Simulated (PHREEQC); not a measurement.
NaOH is added in steps, without added water, to 1 kg of water holding 0.056 mol/kgw MgCl2, 0.00023 mol/kgw Na2SO4 and 0.011 mol/kgw MgSO4, at 25 °C. Oxygen alone is held at its pressure in air (log pO2 = -0.68). No CO2 enters from the air. Solids allowed: Brucite, Halite, Mirabilite, Epsomite. Others were left out.

Base run: PHREEQC, ion-association model, wateq4f.dat. Each further column changes one thing. The table gives pH.

```tsv
NaOH added (mol)	base	MgSO4 left out	diluted 10-fold with water	MgCl2 replaced by NaCl at the same molality	no solid may form
0	6.55	6.53	6.82	6.87	6.55
0.015	9.29	9.30	11.15	9.90	11.20
0.0225	9.30	9.32	11.89	10.72	11.43
0.0375	9.33	9.35	12.30	12.07	11.74
0.045	9.35	9.38	12.41	12.24	11.87
0.06	9.39	9.43	12.57	12.45	12.09
0.0675	9.41	9.46	12.63	12.53	12.19
0.0825	9.47	9.55	12.73	12.65	12.36
0.09	9.51	9.61	12.77	12.70	12.43
0.105	9.60	9.85	12.84	12.78	12.55
0.1125	9.66	10.69	12.87	12.81	12.60
0.1275	9.93	12.06	12.93	12.88	12.69
0.135	10.90	12.23	12.95	12.91	12.73
0.15	12.07	12.44	13.00	12.96	12.80
```

 In at least one series the solution becomes supersaturated in solids that the run did not let form, among them Brucite.
